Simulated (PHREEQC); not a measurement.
**Metal-bearing waste water (model solution)**

Solution (25 °C): 79 mmol/kgw FeSO4, 3.9 mmol/kgw H3AsO4, 11 mmol/kgw H2SO4 and 110 mmol/kgw Na2SO4. Closed to the air; pH follows from the charge balance.

Computed with PHREEQC (ion-association model, wateq4f.dat).

**Question.** Give the saturation index SI = log(IAP/K) of Mirabilite (Na2SO4:10H2O), Melanterite (FeSO4:7H2O), before anything precipitates. Which could form?

**Answer.** Mirabilite -2.23; Melanterite -1.42. All of them are undersaturated. (pH 2.34.)

A positive SI says that a solid can form, not how fast.
